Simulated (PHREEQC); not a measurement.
PHREEQC input (ion-association model, phreeqc.dat):

```
SOLUTION 1
  temp 20
  units mmol/kgw
  pH 7 charge
  Si 0.065
END
```

Output (species under 1e-10 mol/kgw left out):

```
Initial solution 1.

-----------------------------Solution composition------------------------------

	Elements           Molality       Moles

	Si                6.500e-05   6.500e-05

----------------------------Description of solution----------------------------

                                       pH  =   6.914      Charge balance
                                       pe  =   4.000
    Specific Conductance (µS/cm,  20°C)  = 0
                        Density (g/cm³)  =   0.99821
                               Volume (L)  =   1.00180
                        Activity of water  =   1.000
                 Ionic strength (mol/kgw)  =   1.219e-07
                       Mass of water (kg)  =   1.000e+00
                 Total alkalinity (eq/kg)  =  -4.202e-19
                       Temperature (°C)  =  20.00
                  Electrical balance (eq)  =   4.202e-19
 Percent error, 100*(Cat-|An|)/(Cat+|An|)  =   0.00
                               Iterations  =   3
                                  Total H  = 1.110127e+02
                                  Total O  = 5.550648e+01

----------------------------Distribution of species----------------------------

                                               Log       Log       Log    mole V
   Species          Molality    Activity  Molality  Activity     Gamma  cm³/mol

   H+              1.219e-07   1.218e-07    -6.914    -6.914    -0.000      0.00
   OH-             5.621e-08   5.618e-08    -7.250    -7.250    -0.000     -4.36
   H2O             5.551e+01   1.000e+00     1.744    -0.000     0.000     18.05
Si            6.500e-05
   H4SiO4          6.493e-05   6.493e-05    -4.188    -4.188     0.000     52.53
   H3SiO4-         6.568e-08   6.566e-08    -7.183    -7.183    -0.000     27.81

------------------------------Saturation indices-------------------------------

  Phase               SI** log IAP   log K(293 K,   1 atm)

  Chalcedony       -0.58     -4.19   -3.61  SiO2
  H2(g)           -21.87    -24.96   -3.09  H2
  H2O(g)           -1.63     -0.00    1.63  H2O
  O2(g)           -41.25    -44.11   -2.85  O2
  Quartz           -0.13     -4.19   -4.06  SiO2
  SiO2(a)          -1.43     -4.19   -2.75  SiO2

**For a gas, SI = log10(fugacity). Fugacity = pressure * phi / 1 atm.
  For ideal gases, phi = 1.
```

No solid was allowed to form. Rows of some solids may be left out of the saturation table. The pe isn't typed and stays at its default of 4, so the indices of metals, sulfur and redox gases mean little. The printed conductance leaves out ions that have no diffusion coefficient in the database.
